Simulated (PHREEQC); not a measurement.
Part of a PHREEQC output (ion-association model, phreeqc.dat) (species under 1e-09 mol/kgw left out):

```
Initial solution 1.

-----------------------------Solution composition------------------------------

	Elements           Molality       Moles

	Na                2.460e-01   2.460e-01
	P                 1.600e-01   1.600e-01

----------------------------Description of solution----------------------------

                                       pH  =   6.657      Charge balance
                                       pe  =   4.000
    Specific Conductance (µS/cm,  65°C)  = 30555
                        Density (g/cm³)  =   0.99762
                               Volume (L)  =   1.02353
                        Activity of water  =   0.993
                 Ionic strength (mol/kgw)  =   3.153e-01
                       Mass of water (kg)  =   1.000e+00
                 Total alkalinity (eq/kg)  =   8.600e-02
                       Temperature (°C)  =  65.00
                  Electrical balance (eq)  =   1.384e-10
 Percent error, 100*(Cat-|An|)/(Cat+|An|)  =   0.00
                               Iterations  =   7
                                  Total H  = 1.112464e+02
                                  Total O  = 5.614622e+01

----------------------------Distribution of species----------------------------

                                               Log       Log       Log    mole V
   Species          Molality    Activity  Molality  Activity     Gamma  cm³/mol

   OH-             8.716e-07   5.670e-07    -6.060    -6.246    -0.187     -3.01
   H+              2.869e-07   2.202e-07    -6.542    -6.657    -0.115      0.00
   H2O             5.551e+01   9.932e-01     1.744    -0.003     0.000     18.37
Na            2.460e-01
   Na+             2.376e-01   1.685e-01    -0.624    -0.773    -0.149      0.43
   NaHPO4-         8.353e-03   5.864e-03    -2.078    -2.232    -0.154     67.76
P             1.600e-01
   HPO4-2          7.764e-02   1.785e-02    -1.110    -1.748    -0.638      7.17
   H2PO4-          7.400e-02   5.195e-02    -1.131    -1.284    -0.154     33.27
   NaHPO4-         8.353e-03   5.864e-03    -2.078    -2.232    -0.154     67.76
   PO4-3           2.882e-06   7.396e-08    -5.540    -7.131    -1.591    -22.16
   H3PO4           2.385e-06   2.564e-06    -5.623    -5.591     0.032     48.79

------------------------------Saturation indices-------------------------------

  Phase               SI** log IAP   log K(338 K,   1 atm)

  H2(g)           -21.48    -24.62   -3.14  H2
  H2O(g)           -0.61     -0.00    0.61  H2O
  O2(g)           -28.69    -31.77   -3.08  O2

**For a gas, SI = log10(fugacity). Fugacity = pressure * phi / 1 atm.
  For ideal gases, phi = 1.
```

Task: What share of the P does its main species hold, and what mean charge does dissolved P carry?

Result: HPO4-2 holds 49 % of the P; over all its species the charge per P is -1.49.

Precipitation was switched off in this run. At this temperature some constants are extrapolated from 25 °C, and those without enthalpy data are left unchanged. Rows of some solids may be left out of the saturation table. The pe isn't typed and stays at its default of 4, so the indices of metals, sulfur and redox gases mean little. Solids whose constants lack an enthalpy keep their 25 °C log K in the table.
